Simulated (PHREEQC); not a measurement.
A made-up water analysis in mg/kgw, 25 °C, pH 7.07: Na 6870; K 2730; Ca 3.65; Mg 1830; Cl 17800; S(6) as SO4 1850; Alkalinity as HCO3 576; Br 441; Ba 2.75.

Cl is adjusted to close the charge balance.
Valence states are taken as typed.

Computed with PHREEQC (Pitzer model, pitzer.dat).

This is a speciation only: nothing precipitates in the calculation.

Task: Order these C species by the share of C that they hold, largest first: HCO3-, CO2, MgCO3, CO3-2.

Result: HCO3- (90 %), CO2 (9.5 %), MgCO3 (0.47 %), CO3-2 (0.33 %)

The pH is 7.07 and the ionic strength 0.614 mol/kgw. Examples of supersaturated solids here: Barite, Magnesite (slow to form). Others may be too.
